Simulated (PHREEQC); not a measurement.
Synthetic water in mg/kgw, 80 °C, pH 4.11, pe 10.9:

| constituent | mg/kgw |
|---|---|
| Na | 56.8 |
| K | 32.5 |
| Ca | 485 |
| Mg | 10.4 |
| Cl | 358 |
| S(6) as SO4 | 1370 |
| Fe(3) | 88.8 |
| Pb | 1.6 |
| Zn | 53.6 |
| Al | 66.2 |
| Ba | 2.75 |

Valence states are taken as typed.

Equilibrium calculation in PHREEQC: ion-association model, wateq4f.dat.

```
Property                       Value
--------------------  --------------
ionic strength        0.0441 mol/kgw
total alkalinity         1.21 meq/kg
charge-balance error          -1.6 %
```

| species | molality | activity | log γ |
|---|---|---|---|
| Cl- | 0.0100 | 0.00807 | -0.095 |
| Ca+2 | 0.00814 | 0.00366 | -0.347 |
| SO4-2 | 0.00804 | 0.00354 | -0.356 |
| CaSO4 | 0.00396 | 0.00400 | 0.004 |
| Na+ | 0.00241 | 0.00196 | -0.090 |
| Fe(OH)2+ | 0.00146 | 0.00120 | -0.087 |
| AlSO4+ | 0.00115 | 0.000937 | -0.091 |
| K+ | 0.000788 | 0.000633 | -0.095 |
| Al(OH)2+ | 0.000589 | 0.000482 | -0.087 |
| Zn+2 | 0.000492 | 0.000227 | -0.336 |
| AlOH+2 | 0.000324 | 0.000146 | -0.347 |
| ZnSO4 | 0.000267 | 0.000270 | 0.004 |
| MgSO4 | 0.000238 | 0.000240 | 0.004 |
| Al+3 | 0.000209 | 4.58e-5 | -0.658 |
| Mg+2 | 0.000190 | 8.75e-5 | -0.336 |
| Al(SO4)2- | 0.000161 | 0.000130 | -0.091 |

This is a speciation only: nothing precipitates in the calculation. Saturation is exceeded, for instance for Barite, Jarosite-K; the values hold only as long as no solid forms. Constants without temperature data keep their 25 °C values here.
